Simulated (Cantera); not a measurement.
Reactions in the system H-O-Ti

Source: NASA polynomial tables (part measured, part estimated), evaluated in Cantera. Values are per mole of reaction as written; species without (g) are pure solids or liquids, kept so even where they would boil at 1 bar. TiO: taken at fixed stoichiometry.

2 TiO + H2O2(g) ⇌ H2O(g) + Ti2O3

```json
[
 {"T (K)": "300", "ΔH° (kJ)": "-541.0", "ΔS° (J/K)": "-37.7", "ΔG° (kJ)": "-529.7", "log10 K": "92.22", "condensed phases": "TiO(s), Ti2O3(s)"},
 {"T (K)": "2325", "ΔH° (kJ)": "-525.7", "ΔS° (J/K)": "-20.7", "ΔG° (kJ)": "-477.7", "log10 K": "10.73", "condensed phases": "TiO(l), Ti2O3(l)"},
 {"T (K)": "2375", "ΔH° (kJ)": "-525.7", "ΔS° (J/K)": "-20.6", "ΔG° (kJ)": "-476.7", "log10 K": "10.48", "condensed phases": "TiO(l), Ti2O3(l)"},
 {"T (K)": "2425", "ΔH° (kJ)": "-525.6", "ΔS° (J/K)": "-20.6", "ΔG° (kJ)": "-475.6", "log10 K": "10.25", "condensed phases": "TiO(l), Ti2O3(l)"},
 {"T (K)": "2475", "ΔH° (kJ)": "-525.6", "ΔS° (J/K)": "-20.6", "ΔG° (kJ)": "-474.6", "log10 K": "10.02", "condensed phases": "TiO(l), Ti2O3(l)"},
 {"T (K)": "2525", "ΔH° (kJ)": "-525.6", "ΔS° (J/K)": "-20.6", "ΔG° (kJ)": "-473.6", "log10 K": "9.80", "condensed phases": "TiO(l), Ti2O3(l)"},
 {"T (K)": "2575", "ΔH° (kJ)": "-525.5", "ΔS° (J/K)": "-20.6", "ΔG° (kJ)": "-472.6", "log10 K": "9.59", "condensed phases": "TiO(l), Ti2O3(l)"},
 {"T (K)": "2625", "ΔH° (kJ)": "-525.5", "ΔS° (J/K)": "-20.5", "ΔG° (kJ)": "-471.5", "log10 K": "9.38", "condensed phases": "TiO(l), Ti2O3(l)"},
 {"T (K)": "2675", "ΔH° (kJ)": "-525.4", "ΔS° (J/K)": "-20.5", "ΔG° (kJ)": "-470.5", "log10 K": "9.19", "condensed phases": "TiO(l), Ti2O3(l)"},
 {"T (K)": "2725", "ΔH° (kJ)": "-525.4", "ΔS° (J/K)": "-20.5", "ΔG° (kJ)": "-469.5", "log10 K": "9.00", "condensed phases": "TiO(l), Ti2O3(l)"},
 {"T (K)": "2775", "ΔH° (kJ)": "-525.3", "ΔS° (J/K)": "-20.5", "ΔG° (kJ)": "-468.5", "log10 K": "8.82", "condensed phases": "TiO(l), Ti2O3(l)"}
]
```

Ti3O5 + H2O2(g) ⇌ 3 TiO2 + H2O(g)

| T (K) | ΔH° (kJ) | ΔS° (J/K) | ΔG° (kJ) | log10 K | condensed phases |
|---|---|---|---|---|---|
| 300 | -480.6 | -24.1 | -473.4 | 82.42 | Ti3O5(s), TiO2(rutile) |
| 2325 | -493.9 | -61.5 | -351.0 | 7.89 | Ti3O5(l), TiO2(l) |
| 2375 | -493.3 | -61.2 | -347.9 | 7.65 | Ti3O5(l), TiO2(l) |
| 2425 | -492.8 | -61.0 | -344.9 | 7.43 | Ti3O5(l), TiO2(l) |
| 2475 | -492.2 | -60.8 | -341.8 | 7.21 | Ti3O5(l), TiO2(l) |
| 2525 | -491.6 | -60.5 | -338.8 | 7.01 | Ti3O5(l), TiO2(l) |
| 2575 | -491.1 | -60.3 | -335.8 | 6.81 | Ti3O5(l), TiO2(l) |
| 2625 | -490.5 | -60.1 | -332.7 | 6.62 | Ti3O5(l), TiO2(l) |
| 2675 | -489.9 | -59.9 | -329.7 | 6.44 | Ti3O5(l), TiO2(l) |
| 2725 | -489.4 | -59.7 | -326.8 | 6.26 | Ti3O5(l), TiO2(l) |
| 2775 | -488.8 | -59.5 | -323.8 | 6.09 | Ti3O5(l), TiO2(l) |
